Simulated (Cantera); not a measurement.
Counterflow diffusion flame

A counterflow diffusion flame at 750 Torr, nozzles 20 mm apart: fuel side 100 % C2H6 at 575 K, oxidiser side 20.0 % O2, 80.0 % N2 at 623 K, fuel mass flux 0.89 times the oxidiser's; mixture-averaged transport, no radiation.

Model: GRI-Mech 3.0 (53 species, 325 reactions), integrated in Cantera. GRI-Mech 3.0 has no aromatics or soot, which form on the fuel side of real flames. The maximum strain rate includes the flame's own expansion and is several times the mean.

| oxidiser flux (kg/m²/s) | max strain (1/s) | mean strain (1/s) | T max (K) | peak x OH | peak x H | peak x NO | peak x CO | peak x C2H2 |
|---|---|---|---|---|---|---|---|---|
| 0.25 | 226 | 40.2 | 2127 | 0.00851 | 0.00497 | 0.000298 | 0.0655 | 0.0444 |
| 0.33 | 291 | 53.0 | 2109 | 0.00849 | 0.00525 | 0.000282 | 0.0651 | 0.0429 |
| 0.43 | 371 | 69.1 | 2094 | 0.00847 | 0.00553 | 0.000266 | 0.0649 | 0.0415 |
| 0.56 | 472 | 90.0 | 2079 | 0.00844 | 0.00580 | 0.000250 | 0.0647 | 0.0400 |
| 0.73 | 602 | 117 | 2065 | 0.00839 | 0.00607 | 0.000233 | 0.0645 | 0.0386 |
| 0.95 | 765 | 153 | 2049 | 0.00829 | 0.00631 | 0.000214 | 0.0644 | 0.0370 |
| 1.2 | 946 | 193 | 2034 | 0.00816 | 0.00650 | 0.000195 | 0.0644 | 0.0355 |
| 1.6 | 1230 | 257 | 2014 | 0.00794 | 0.00669 | 0.000170 | 0.0646 | 0.0334 |
| 2.1 | 1570 | 337 | 1992 | 0.00763 | 0.00679 | 0.000144 | 0.0650 | 0.0311 |
| 2.8 | 2030 | 450 | 1967 | 0.00725 | 0.00682 | 0.000117 | 0.0659 | 0.0284 |
x: mole fraction; the columns are a selection and need not sum to one.
